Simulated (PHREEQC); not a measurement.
PHREEQC input (ion-association model, phreeqc.dat):

```
SOLUTION 1
  temp 20
  units mol/kgw
  pH 7 charge
  Cl 0.007
  Sr 0.0035
  S(6) 0.0142
  Na 0.028
  Mg 0.0002
END
```

Output:

```
Initial solution 1.

-----------------------------Solution composition------------------------------

	Elements           Molality       Moles

	Cl                7.000e-03   7.000e-03
	Mg                2.000e-04   2.000e-04
	Na                2.800e-02   2.800e-02
	S(6)              1.420e-02   1.420e-02
	Sr                3.500e-03   3.500e-03

----------------------------Description of solution----------------------------

                                       pH  =   7.157      Charge balance
                                       pe  =   4.000
    Specific Conductance (µS/cm,  20°C)  = 3014
                        Density (g/cm³)  =   1.00051
                               Volume (L)  =   1.00206
                        Activity of water  =   0.999
                 Ionic strength (mol/kgw)  =   4.676e-02
                       Mass of water (kg)  =   1.000e+00
                 Total alkalinity (eq/kg)  =  -3.527e-18
                       Temperature (°C)  =  20.00
                  Electrical balance (eq)  =   4.741e-13
 Percent error, 100*(Cat-|An|)/(Cat+|An|)  =   0.00
                               Iterations  =   4
                                  Total H  = 1.110124e+02
                                  Total O  = 5.556302e+01

----------------------------Distribution of species----------------------------

                                               Log       Log       Log    mole V
   Species          Molality    Activity  Molality  Activity     Gamma  cm³/mol

   OH-             1.202e-07   9.824e-08    -6.920    -7.008    -0.088     -4.11
   H+              8.120e-08   6.962e-08    -7.090    -7.157    -0.067      0.00
   H2O             5.551e+01   9.991e-01     1.744    -0.000     0.000     18.05
Cl            7.000e-03
   Cl-             7.000e-03   5.740e-03    -2.155    -2.241    -0.086     18.07
H(0)          7.143e-26
   H2              3.571e-26   3.610e-26   -25.447   -25.442     0.005     28.61
Mg            2.000e-04
   Mg+2            1.265e-04   6.262e-05    -3.898    -4.203    -0.305    -21.16
   MgSO4           7.348e-05   7.427e-05    -4.134    -4.129     0.005      5.63
   MgOH+           2.449e-09   2.061e-09    -8.611    -8.686    -0.075     (0)
Na            2.800e-02
   Na+             2.724e-02   2.261e-02    -1.565    -1.646    -0.081     -1.50
   NaSO4-          7.591e-04   6.327e-04    -3.120    -3.199    -0.079     15.48
   NaOH            2.197e-19   2.221e-19   -18.658   -18.654     0.005     (0)
O(0)          0.000e+00
   O2              0.000e+00   0.000e+00   -43.142   -43.137     0.005     29.98
S(6)          1.420e-02
   SO4-2           1.219e-02   5.767e-03    -1.914    -2.239    -0.325     14.46
   SrSO4           1.182e-03   1.194e-03    -2.928    -2.923     0.005     24.04
   NaSO4-          7.591e-04   6.327e-04    -3.120    -3.199    -0.079     15.48
   MgSO4           7.348e-05   7.427e-05    -4.134    -4.129     0.005      5.63
   HSO4-           4.245e-08   3.508e-08    -7.372    -7.455    -0.083     40.07
Sr            3.500e-03
   Sr+2            2.318e-03   1.128e-03    -2.635    -2.948    -0.313    -17.22
   SrSO4           1.182e-03   1.194e-03    -2.928    -2.923     0.005     24.04
   SrOH+           9.995e-10   8.299e-10    -9.000    -9.081    -0.081     (0)

------------------------------Saturation indices-------------------------------

  Phase               SI** log IAP   log K(293 K,   1 atm)

  Celestite         1.44     -5.19   -6.63  SrSO4
  H2(g)           -22.35    -25.44   -3.09  H2
  H2O(g)           -1.63     -0.00    1.63  H2O
  Halite           -5.45     -3.89    1.57  NaCl
  O2(g)           -40.28    -43.14   -2.85  O2

**For a gas, SI = log10(fugacity). Fugacity = pressure * phi / 1 atm.
  For ideal gases, phi = 1.
```

This is a speciation only: nothing precipitates in the calculation. Examples of supersaturated solids here: Celestite. Others may be too. Rows of some solids may be left out of the saturation table. The pe isn't typed and stays at its default of 4, so the indices of metals, sulfur and redox gases mean little.
